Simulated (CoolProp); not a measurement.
A simple Rankine cycle with R1234ze(Z): condensing at 331.15 K, boiler at 1.21 MPa, turbine inlet 408.1 K, turbine efficiency 0.6, pump efficiency 0.6, no recuperator. Each further row changes one setting.

Model: reference Helmholtz-energy equation of state, Akasaka 2019, in CoolProp.

| case | thermal efficiency (%) | net work (kJ/kg) | heat in (kJ/kg) | turbine exit temperature (K) | volume ratio over the turbine |
|---|---|---|---|---|---|
| as stated | 5.0 | 12.6 | 251 | 384.5 | 2.57 |
| turbine inlet 428.1 K | 5.0 | 13.6 | 274 | 405.5 | 2.53 |
| condensing temperature 323.15 K | … | … | … | 379.6 | 3.22 |
| boiler pressure 0.847 MPa | 3.2 | … | … | … | 1.75 |
| turbine efficiency 0.5 | 4.1 | 10.3 | 251 | 386.7 | 2.59 |

Task: Fill in the missing entries.

Result: 
- condensing temperature 323.15 K, thermal efficiency (%): 6.0
- condensing temperature 323.15 K, net work (kJ/kg): 15.8
- condensing temperature 323.15 K, heat in (kJ/kg): 262
- boiler pressure 0.847 MPa, net work (kJ/kg): 8.16
- boiler pressure 0.847 MPa, heat in (kJ/kg): 258
- boiler pressure 0.847 MPa, turbine exit temperature (K): 394.9
